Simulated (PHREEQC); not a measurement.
LiOH is added in steps, without added water, to 1 kg of water holding 0.89 mol NaCl, 0.097 mol MgSO4 and 0.78 mol MgCl2, at 25 °C. No CO2 enters from the air. Nothing may precipitate in this run.

Base run: PHREEQC, Pitzer model, pitzer.dat. Each further column changes one thing. The table gives pH.

```tsv
LiOH added (mol)	base	MgCl2 left out	NaCl left out	NaCl from 0.89 to 0.979 mol/kgw	solids may form
0	5.94	6.76	6.10	5.92	5.94
0.05625	10.81	12.09	10.98	10.78	8.71
0.1125	11.15	12.47	11.32	11.13	8.72
0.1688	11.37	12.71	11.53	11.35	8.72
0.225	11.54	12.87	11.70	11.52	8.73
0.2812	11.68	12.99	11.84	11.66	8.74
0.3375	11.81	13.08	11.96	11.79	8.75
0.3937	11.93	13.16	12.07	11.91	8.76
0.45	12.04	13.23	12.17	12.02	8.77
```

In at least one series the solution becomes supersaturated in solids that the run did not let form, among them Brucite. In brines, pH and single-ion activities rest on the MacInnes convention. Solids allowed in the column 'solids may form': Bischofite, Bloedite, Brucite, Epsomite, Halite, Hexahydrite, Kieserite, Mirabilite, Thenardite, MgCl2_4H2O.
